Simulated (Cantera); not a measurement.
Cantera with NASA thermochemical tables; ideal gases at 1 bar, condensed phases pure. Values are per mole of reaction as written; species without (g) are pure solids or liquids, kept so even where they would boil at 1 bar.

N2(g) + 3 Fe + 6 NH4Cl → 8 NH3(g) + 3 FeCl2(g)

```json
[
 {"T (K)": "300", "ΔH° (kJ)": "1096.5", "ΔS° (J/K)": "1595.6", "ΔG° (kJ)": "617.8", "log10 K": "-107.57"},
 {"T (K)": "448", "ΔH° (kJ)": "1063.4", "ΔS° (J/K)": "1507.3", "ΔG° (kJ)": "388.1", "log10 K": "-45.25"},
 {"T (K)": "498", "ΔH° (kJ)": "1031.4", "ΔS° (J/K)": "1437.9", "ΔG° (kJ)": "315.3", "log10 K": "-33.07"},
 {"T (K)": "548", "ΔH° (kJ)": "1023.6", "ΔS° (J/K)": "1423.0", "ΔG° (kJ)": "243.8", "log10 K": "-23.24"},
 {"T (K)": "598", "ΔH° (kJ)": "…", "ΔS° (J/K)": "…", "ΔG° (kJ)": "…", "log10 K": "…"},
 {"T (K)": "648", "ΔH° (kJ)": "…", "ΔS° (J/K)": "…", "ΔG° (kJ)": "…", "log10 K": "…"},
 {"T (K)": "698", "ΔH° (kJ)": "993.3", "ΔS° (J/K)": "1374.5", "ΔG° (kJ)": "33.9", "log10 K": "-2.54"},
 {"T (K)": "748", "ΔH° (kJ)": "980.8", "ΔS° (J/K)": "1357.2", "ΔG° (kJ)": "-34.4", "log10 K": "2.40"}
]
```

### Question
Some entries are withheld; supply them.

### Answer

- 598, ΔH° (kJ): 1014.7
- 598, ΔS° (J/K): 1407.4
- 598, ΔG° (kJ): 173.0
- 598, log10 K: -15.11
- 648, ΔH° (kJ): 1004.6
- 648, ΔS° (J/K): 1391.2
- 648, ΔG° (kJ): 103.1
- 648, log10 K: -8.31
